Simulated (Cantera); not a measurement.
An adiabatic, constant-pressure homogeneous reactor starts with C2H4 : O2 : N2 = 1 : 3.61 : 13.6 (molar parts), equivalence ratio 0.83, at 1350 K and 5.00 bar. Integrator tolerance rtol = 1e-08.

Cantera simulation using GRI-Mech 3.0 (53 species, 325 reactions); the numbers are that mechanism's predictions, not measurements. GRI-Mech 3.0 was tuned for natural gas; its chemistry of ethylene as a main component is partial and can be far from experiment.

### Question
What does this change do: C2H4 1 to 0.49 parts?

### Answer
```json
[
 {"quantity": "time of steepest temperature rise", "before": "33.3 µs", "after": "37.8 µs"},
 {"quantity": "temperature at 0.100 s", "before": "2791 K", "after": "2273 K"},
 {"quantity": "equilibrium temperature", "before": "2791 K", "after": "2270 K"},
 {"quantity": "x(C2H4) at 0.100 s", "before": "<1e-12 (gas-phase equilibrium <1e-12)", "after": "<1e-12 (gas-phase equilibrium <1e-12)"},
 {"quantity": "x(O2) at 0.100 s", "before": "0.0364 (gas-phase equilibrium 0.0364)", "after": "0.115 (gas-phase equilibrium 0.115)"},
 {"quantity": "x(NO) at 0.100 s", "before": "0.0145 (gas-phase equilibrium 0.0145)", "after": "0.00979 (gas-phase equilibrium 0.0108)"},
 {"quantity": "x(HCO) at 0.100 s", "before": "3.23e-8 (gas-phase equilibrium 3.23e-8)", "after": "3.07e-11 (gas-phase equilibrium 3.00e-11)"},
 {"quantity": "x(C2H) at 0.100 s", "before": "<1e-12 (gas-phase equilibrium <1e-12)", "after": "<1e-12 (gas-phase equilibrium <1e-12)"},
 {"quantity": "x(H) at 0.100 s", "before": "0.00244 (gas-phase equilibrium 0.00244)", "after": "4.24e-5 (gas-phase equilibrium 4.17e-5)"},
 {"quantity": "x(C2H2) at 0.100 s", "before": "<1e-12 (gas-phase equilibrium <1e-12)", "after": "<1e-12 (gas-phase equilibrium <1e-12)"}
]
```

### Question
What does this change do: initial temperature 1350 to 1748 K?

### Answer
| quantity | before | after |
|---|---|---|
| time of steepest temperature rise | 33.3 µs | 3.51 µs |
| temperature at 0.100 s | 2791 K | 2959 K |
| equilibrium temperature | 2791 K | 2959 K |
| x(C2H4) at 0.100 s | <1e-12 (gas-phase equilibrium <1e-12) | <1e-12 (gas-phase equilibrium <1e-12) |
| x(O2) at 0.100 s | 0.0364 (gas-phase equilibrium 0.0364) | 0.0394 (gas-phase equilibrium 0.0394) |
| x(NO) at 0.100 s | 0.0145 (gas-phase equilibrium 0.0145) | 0.0187 (gas-phase equilibrium 0.0187) |
| x(HCO) at 0.100 s | 3.23e-8 (gas-phase equilibrium 3.23e-8) | 9.02e-8 (gas-phase equilibrium 9.02e-8) |
| x(C2H) at 0.100 s | <1e-12 (gas-phase equilibrium <1e-12) | <1e-12 (gas-phase equilibrium <1e-12) |
| x(H) at 0.100 s | 0.00244 (gas-phase equilibrium 0.00244) | 0.00545 (gas-phase equilibrium 0.00545) |
| x(C2H2) at 0.100 s | <1e-12 (gas-phase equilibrium <1e-12) | <1e-12 (gas-phase equilibrium <1e-12) |
